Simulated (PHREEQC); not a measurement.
Predominance of Ag at 25 °C: total Ag 0.004 mol/kgw, in an inert sodium salt; pH is set by adding NaOH or an inert acid, and the ionic strength runs from 0.026 to 0.16 mol/kgw over the map. No CO2 enters from the air. The second axis is pe, inside the stability field of water, with full redox equilibrium. Solids allowed: Ag2O, AgMetal. Others were left out.  Each point names the form that holds most of the Ag.

Equilibrium calculation in PHREEQC: ion-association model, wateq4f.dat.

Problem. Which form predominates at each of these points? (1) pH 7, pe 12 (Eh 0.71 V); (2) pH 3, pe 13 (Eh 0.77 V); (3) pH 11, pe -9 (Eh -0.53 V); (4) pH 7, pe -5 (Eh -0.30 V).

Solution. (1) Ag+; (2) Ag+; (3) AgMetal (solid); (4) AgMetal (solid).

Phases and species missing from the database can't appear, and slow reactions may keep a real system off this map.
